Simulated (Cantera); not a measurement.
What does this Cantera script print?

```python
import numpy as np
import cantera as ct

gas_names = """
    N NO2
""".split()
cond_names = """
    NbO(s) NbO(L) Nb(cr) Nb(L)
""".split()


# ... load() reads the species with a 1 bar reference pressure and builds the phases ...
species = {s.name: s for s in load("nasa_gas.yaml", gas_names) + load("nasa_condensed.yaml", cond_names)}
# Each term lists the table entries of one substance; the one whose range holds T is used.
reactions = {
    '2 NbO + N(g) = 2 Nb + NO2(g)':
        [(-2, ['NbO(s)', 'NbO(L)']), (-1, ['N']), (2, ['Nb(cr)', 'Nb(L)']), (1, ['NO2'])],
}


def pick(names, T):
    return next(species[n] for n in names if species[n].thermo.min_temp <= T <= species[n].thermo.max_temp)


results = []
for label, terms in reactions.items():
    print(label)
    print("     T/K   dH/kJ  dS/(J/K)   dG/kJ   log10 K")
    for T in [300, 2398, 2423, 2448, 2473, 2498, 2523, 2548, 2573]:
        used = [(nu, pick(names, T)) for nu, names in terms]
        dH = sum(nu * s.thermo.h(T) for nu, s in used) / 1e6
        dS = sum(nu * s.thermo.s(T) for nu, s in used) / 1e3
        dG = dH - T * dS / 1e3
        logK = -dG * 1e6 / (ct.gas_constant * T * np.log(10))
        results.append((label, T, dH, dS, dG, logK, [s.name for _, s in used]))
        print(f"{T:8g} {dH:8.1f} {dS:8.1f} {dG:8.1f} {logK:8.2f}")
```

Output:

```
2 NbO + N(g) = 2 Nb + NO2(g)
     T/K   dH/kJ  dS/(J/K)   dG/kJ   log10 K
     300    400.8     67.6    380.5   -66.25
    2398    196.3    -43.3    300.2    -6.54
    2423    196.0    -43.4    301.2    -6.49
    2448    195.7    -43.5    302.3    -6.45
    2473    195.5    -43.7    303.4    -6.41
    2498    195.2    -43.7    304.5    -6.37
    2523    195.0    -43.8    305.6    -6.33
    2548    194.8    -43.9    306.7    -6.29
    2573    194.6    -44.0    307.8    -6.25
```

Source: NASA polynomial tables (part measured, part estimated), evaluated in Cantera. NbO: taken at fixed stoichiometry. Condensed species are held in their standard states even where they would react or evaporate.
